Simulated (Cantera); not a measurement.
Standard-state values (1 bar) from the NASA 1993 polynomials, evaluated with Cantera. Values are per mole of reaction as written; species without (g) are pure solids or liquids, kept so even where they would boil at 1 bar.

Problem. Between 1073 and 1373 K, where is each reaction favourable under standard conditions?
- KCl ⇌ Cl(g) + K(g)
- 2 KCl ⇌ Cl₂(g) + 2 K

Solution. 
- KCl ⇌ Cl(g) + K(g): ΔG° is 394 kJ at 1073 K and 335 kJ at 1373 K; it stays positive (K < 1). ΔH° is 599 kJ and ΔS° 192 J/K at 1373 K.
- 2 KCl ⇌ Cl₂(g) + 2 K: ΔG° is 671 kJ at 1073 K and 634 kJ at 1373 K; it stays positive (K < 1). ΔH° is 797 kJ and ΔS° 119 J/K at 1373 K.
